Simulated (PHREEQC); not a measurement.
PHREEQC input (ion-association model, wateq4f.dat):

```
SOLUTION 1
  temp 25
  units mol/kgw
  pH 7 charge
  Cl 0.022
  Ni 0.011
  S(6) 0.02
END
```

Output (species under 1e-08 mol/kgw left out):

```
Initial solution 1.

-----------------------------Solution composition------------------------------

	Elements           Molality       Moles

	Cl                2.200e-02   2.200e-02
	Ni                1.100e-02   1.100e-02
	S(6)              2.000e-02   2.000e-02

----------------------------Description of solution----------------------------

                                       pH  =   1.597      Charge balance
                                       pe  =   4.000
                        Activity of water  =   0.999
                 Ionic strength (mol/kgw)  =   6.331e-02
                       Mass of water (kg)  =   1.000e+00
                 Total alkalinity (eq/kg)  =  -4.000e-02
                       Temperature (°C)  =  25.00
                  Electrical balance (eq)  =   6.939e-18
 Percent error, 100*(Cat-|An|)/(Cat+|An|)  =   0.00
                               Iterations  =   9
                                  Total H  = 1.110524e+02
                                  Total O  = 5.558622e+01

----------------------------Distribution of species----------------------------

                                               Log       Log       Log    mole V
   Species          Molality    Activity  Molality  Activity     Gamma  cm³/mol

   H+              2.995e-02   2.528e-02    -1.524    -1.597    -0.074      0.00
   H2O             5.551e+01   9.986e-01     1.744    -0.001     0.000     18.07
Cl            2.200e-02
   Cl-             2.179e-02   1.736e-02    -1.662    -1.760    -0.099     (0)
   NiCl+           1.953e-04   1.577e-04    -3.709    -3.802    -0.093     (0)
   NiCl2           9.795e-06   9.939e-06    -5.009    -5.003     0.006     (0)
Ni            1.100e-02
   Ni+2            8.503e-03   3.616e-03    -2.070    -2.442    -0.371     (0)
   NiSO4           2.291e-03   2.325e-03    -2.640    -2.634     0.006     (0)
   NiCl+           1.953e-04   1.577e-04    -3.709    -3.802    -0.093     (0)
   NiCl2           9.795e-06   9.939e-06    -5.009    -5.003     0.006     (0)
   Ni(SO4)2-2      9.681e-07   4.117e-07    -6.014    -6.385    -0.371     (0)
S(6)          2.000e-02
   HSO4-           1.005e-02   8.105e-03    -1.998    -2.091    -0.094     (0)
   SO4-2           7.655e-03   3.297e-03    -2.116    -2.482    -0.366     (0)
   NiSO4           2.291e-03   2.325e-03    -2.640    -2.634     0.006     (0)
   Ni(SO4)2-2      9.681e-07   4.117e-07    -6.014    -6.385    -0.371     (0)

------------------------------Saturation indices-------------------------------

  Phase               SI** log IAP   log K(298 K,   1 atm)

  Bunsenite       -11.70      0.75   12.45  NiO
  H2(g)           -11.19    -14.34   -3.15  H2
  H2O(g)           -1.51     -0.00    1.51  H2O
  Morenosite       -2.57     -4.93   -2.36  NiSO4:7H2O
  Ni(OH)2         -10.05      0.75   10.80  Ni(OH)2
  Ni4(OH)6SO4     -34.67     -2.67   32.00  Ni4(OH)6SO4
  O2(g)           -60.80    -63.69   -2.89  O2
  Retgersite       -2.89     -4.93   -2.04  NiSO4:6H2O

**For a gas, SI = log10(fugacity). Fugacity = pressure * phi / 1 atm.
  For ideal gases, phi = 1.
```

This is a speciation only: nothing precipitates in the calculation. Species that the database lacks are ignored. Rows of some solids may be left out of the saturation table. The pe isn't typed and stays at its default of 4, so the indices of metals, sulfur and redox gases mean little.
